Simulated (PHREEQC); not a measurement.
Make-up at 41 °C: 0.36 mol/kgw KH2PO4, 0.097 mol/kgw HNO3 and 1.2e-05 mol/kgw H4SiO4. Closed to the air; pH follows from the charge balance.

Model: ion-association model, phreeqc.dat, run in PHREEQC.

Q: Give the saturation index SI = log(IAP/K) of Quartz (SiO2), SiO2(a) (SiO2), Chalcedony (SiO2), before anything precipitates. Which could form?

A: Quartz -1.12; SiO2(a) -2.29; Chalcedony -1.50. All of them are undersaturated. (pH 2.52.)

Constants without temperature data keep their 25 °C values here.

A positive SI says that a solid can form, not how fast.
